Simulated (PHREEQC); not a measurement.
1.4 g of hydrous ferric oxide (600 m²/g; 0.2 weak and 0.005 strong sites per Fe, Dzombak-Morel constants, diffuse double layer) in 1 kg of water with 0.005 mol/kgw of an inert sodium salt and 0.00073 mol/kgw NaAsO2, at 25 °C; the pH is set by adding NaOH or the inert anion's acid. No oxygen is let in. No CO2 enters from the air. Precipitation was switched off in this run.

Base run: PHREEQC, ion-association model, wateq4f.dat. Each further column changes one thing. The table gives surface potential ψ (mV).

```
pH     base  background salt from 0.005 to 0.0005 mol/kgw  oxide from 1.4 to 7 g/kgw
-----  ----  --------------------------------------------  -------------------------
3       200                                           217                        197
3.67    192                                           208                        190
4.33    175                                           189                        175
5       152                                           164                        153
5.67    125                                           133                        127
6.33     95                                           100                         96
7        61                                            63                         61
7.67     24                                            25                         25
8.33    -12                                           -13                        -12
9       -49                                           -51                        -50
9.67    -84                                           -88                        -85
10.33  -116                                          -123                       -117
11     -144                                          -153                       -145
```

The oxide is taken as insoluble; below pH 4 it would dissolve.
